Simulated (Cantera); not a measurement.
A Cantera script and what it prints.

```python
import numpy as np
import cantera as ct

gas_names = """
    F FO FO2 F2 F2O FS2F,fluorodisu O O2 O3 S SF SF2 SF3 SF4 SF5 SF6 SO SOF2 SO2 SO2F2 SO3 S2
    S2F2,thiothiony S2O S8
""".split()
cond_names = """
    S(cr1) S(cr2) S(L)
""".split()


def load(file, names, dense=False):
    # The tables refer to 1 bar. Condensed volumes are neglected.
    table = {s.name: s for s in ct.Species.list_from_file(file)}
    out = []
    for n in names:
        d = dict(table[n].input_data)
        d["thermo"] = dict(d["thermo"], **{"reference-pressure": 1e5})
        if dense:
            d["equation-of-state"] = {"model": "constant-volume", "density": "1e6 g/cm^3"}
        out.append(ct.Species.from_dict(d))
    return out


gas = ct.Solution(thermo="ideal-gas", species=load("nasa_gas.yaml", gas_names))
cond = {s.name: ct.Solution(thermo="fixed-stoichiometry", species=[s], name=s.name)
        for s in load("nasa_condensed.yaml", cond_names, dense=True)}
atoms = {
    'SF6': {'S': 1, 'F': 6},
    'O2': {'O': 2},
}
top_T = {}  # K; cautious upper limits of use, not melting points


def equilibrate(T, P, feed):
    n = {}
    for name, mol in feed.items():
        for a, k in atoms[name].items():
            n[a] = n.get(a, 0.0) + k * mol
    gas.TPX = T, P, n
    mass = sum(n.values()) * gas.mean_molecular_weight
    gas.equilibrate("TP")
    valid = [c for c in cond.values() if c.min_temp <= T <= top_T.get(c.name, c.max_temp)]
    mix = ct.Mixture([(gas, mass / gas.mean_molecular_weight)] + [(c, 0.0) for c in valid])
    mix.T, mix.P = T, P
    mix.equilibrate("TP", solver="vcs", rtol=1e-11, max_steps=5000)
    return mix


results = []
T = 2048  # K
P = 37  # Pa
for m in [0.019, 0.026, 0.036, 0.05, 0.07, 0.097, 0.14, 0.19, 0.26, 0.37, 0.51, 0.71, 0.99]:
    feed = {'SF6': 1, 'O2': m}  # mol
    mix = equilibrate(T, P, feed)
    results.append((T, P, feed, dict(zip(mix.species_names, mix.species_moles))))

top = {s: max(r[3][s] / sum(r[3][g] for g in gas_names) for r in results) for s in gas_names}
cols = sorted((s for s in top if top[s] > 1e-06), key=lambda s: -top[s])[:7]
seen = [c for c in cond_names if any(r[3].get(c, 0) > 1e-12 for r in results)]
print("log10 of partial pressures in bar; condensed amounts in mol")
print(f"{'n(O2)':>10s}" + "".join(f"{s[:9]:>10s}" for s in cols + seen))
for T, P, feed, n in results:
    ng = sum(n[g] for g in gas_names)
    print(f"{feed['O2']:10.4g}" + "".join(f"{np.log10(max(n[s] / ng * P / 1e5, 1e-99)):10.3f}" for s in cols)
          + "".join(f"{n.get(c, 0):10.4g}" for c in seen))
```

It prints:

```
log10 of partial pressures in bar; condensed amounts in mol
     n(O2)         F       SO2        SO         S        S2        SF        O2
     0.019    -3.483    -7.120    -5.704    -4.778    -4.828    -5.219   -10.119
     0.026    -3.484    -6.865    -5.579    -4.782    -4.836    -5.224    -9.860
     0.036    -3.484    -6.606    -5.452    -4.788    -4.848    -5.230    -9.596
      0.05    -3.485    -6.351    -5.329    -4.796    -4.863    -5.238    -9.333
      0.07    -3.485    -6.098    -5.208    -4.807    -4.886    -5.250    -9.068
     0.097    -3.486    -5.860    -5.096    -4.822    -4.916    -5.266    -8.815
      0.14    -3.488    -5.602    -4.980    -4.847    -4.966    -5.292    -8.532
      0.19    -3.489    -5.395    -4.891    -4.877    -5.025    -5.324    -8.295
      0.26    -3.491    -5.189    -4.810    -4.921    -5.114    -5.370    -8.045
      0.37    -3.494    -4.963    -4.738    -5.002    -5.275    -5.453    -7.739
      0.51    -3.496    -4.760    -4.702    -5.133    -5.537    -5.587    -7.405
      0.71    -3.499    -4.545    -4.746    -5.437    -6.146    -5.894    -6.885
      0.99    -3.503    -4.344    -5.183    -6.512    -8.296    -6.973    -5.609
```

Cantera equilibrium calculation (NASA polynomials, part measured and part estimated; ideal gas, pure solids and liquids). The tables' values for SOF2, S2F2 (SSF2) are old estimates; treat these amounts as uncertain.
